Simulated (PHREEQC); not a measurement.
0.58 g of hydrous ferric oxide (600 m²/g; 0.2 weak and 0.005 strong sites per Fe, Dzombak-Morel constants, diffuse double layer) in 1 kg of water with 0.05 mol/kgw of an inert sodium salt and 0.0019 mol SrCl2 and 0.0032 mol CuSO4, at 25 °C; the pH is set by adding NaOH or the inert anion's acid. O2 is buffered at 0.21 atm. CO2 from the air is kept out. Precipitation was switched off in this run.

Model: ion-association model, wateq4f.dat, run in PHREEQC.

Task: Predict S sorbed (%), Cu sorbed (%), surface charge σ (C/m²), surface potential ψ (mV) at pH = 4, 6.

Result: 
| pH | S sorbed (%) | Cu sorbed (%) | surface charge σ (C/m²) | surface potential ψ (mV) |
|---|---|---|---|---|
| 4 | 17.4 | 1.5 | 0.058 | 72 |
| 6 | 10.2 | 30.8 | 0.108 | 103 |

Along this series the solution becomes supersaturated in solids that the run did not let form, among them Celestite, Cu(OH)2, Brochantite, Antlerite, Atacamite. The database's constant for dissolved Cu(OH)2 is higher than later reviews accept.
